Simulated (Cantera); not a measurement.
A perfectly stirred reactor is fed with C2H4 : O2 : N2 = 1 : 3.49 : 13.1 (molar parts), equivalence ratio 0.86, at 3750 Torr; it is adiabatic with a 300 K inlet, and is followed from long to short residence time, starting on the burning branch (τ in s: 0.49, 0.18, 0.065, 0.024, 0.0087, 0.0032, 0.0012, 0.00042, 0.00015, 5.6e-05, 2e-05).

Model: GRI-Mech 3.0 (53 species, 325 reactions), integrated in Cantera. GRI-Mech 3.0 was tuned for natural gas; its chemistry of ethylene as a main component is partial and can be far from experiment.

One state of this run: T (K) = 2085; x C2H4 = 8.84e-5; x O2 = 0.0378; x OH = 0.00654; x CH2CO = 4.59e-5; x CH3 = 1.25e-5; x H = 0.00200. x: mole fraction; the columns are a selection and need not sum to one.

Question: Which value of τ (s) does it belong to?
(A) 0.18
(B) 0.00042
(C) 0.00015
(D) 0.024

Answer: C, 0.00015
